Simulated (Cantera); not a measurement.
Mixture: 8.34 % C2H4, 19.3 % O2, 72.4 % N2, equivalence ratio 1.3, at 9.87 atm, adiabatic and at constant pressure. Ignition delay is the time to a rise of 400 K.

Detailed kinetics in Cantera: GRI-Mech 3.0 (53 species, 325 reactions). GRI-Mech 3.0 was tuned for natural gas; its chemistry of ethylene as a main component is partial and can be far from experiment.

Question: Predict: delay at 1225 K; delay at 1275 K; delay at 1325 K; delay at 1375 K; delay at 1425 K; delay at 1475 K; delay at 1525 K; apparent activation energy between 1425 and 1525 K.

Answer: delay at 1225 K: 0.510 ms
delay at 1275 K: 0.161 ms
delay at 1325 K: 57.1 µs
delay at 1375 K: 22.7 µs
delay at 1425 K: 10.9 µs
delay at 1475 K: 6.48 µs
delay at 1525 K: 4.40 µs
apparent activation energy between 1425 and 1525 K: 160 kJ/mol
